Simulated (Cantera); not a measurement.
A Cantera script and what it prints.

```python
import numpy as np
import cantera as ct

gas_names = """
    O3 N2O
""".split()
cond_names = """
    CrN(s) Cr(cr) Cr(L)
""".split()


# ... load() reads the species with a 1 bar reference pressure and builds the phases ...
species = {s.name: s for s in load("nasa_gas.yaml", gas_names) + load("nasa_condensed.yaml", cond_names)}
# Each term lists the table entries of one substance; the one whose range holds T is used.
reactions = {
    '6 CrN + O3(g) = 6 Cr + 3 N2O(g)':
        [(-6, ['CrN(s)']), (-1, ['O3']), (6, ['Cr(cr)', 'Cr(L)']), (3, ['N2O'])],
}


def pick(names, T):
    return next(species[n] for n in names if species[n].thermo.min_temp <= T <= species[n].thermo.max_temp)


results = []
for label, terms in reactions.items():
    print(label)
    print("     T/K   dH/kJ  dS/(J/K)   dG/kJ   log10 K")
    for T in [625, 700, 775, 850, 925, 1000, 1075]:
        used = [(nu, pick(names, T)) for nu, names in terms]
        dH = sum(nu * s.thermo.h(T) for nu, s in used) / 1e6
        dS = sum(nu * s.thermo.s(T) for nu, s in used) / 1e3
        dG = dH - T * dS / 1e3
        logK = -dG * 1e6 / (ct.gas_constant * T * np.log(10))
        results.append((label, T, dH, dS, dG, logK, [s.name for _, s in used]))
        print(f"{T:8g} {dH:8.1f} {dS:8.1f} {dG:8.1f} {logK:8.2f}")
```

Output:

```
6 CrN + O3(g) = 6 Cr + 3 N2O(g)
     T/K   dH/kJ  dS/(J/K)   dG/kJ   log10 K
     625    788.8    296.6    603.5   -50.43
     700    786.1    292.4    581.4   -43.38
     775    783.6    289.0    559.6   -37.71
     850    781.4    286.3    538.0   -33.06
     925    779.5    284.2    516.6   -29.17
    1000    778.0    282.7    495.4   -25.87
    1075    777.0    281.6    474.2   -23.04
```

Source: NASA polynomial tables (part measured, part estimated), evaluated in Cantera. Condensed species are held in their standard states even where they would react or evaporate.
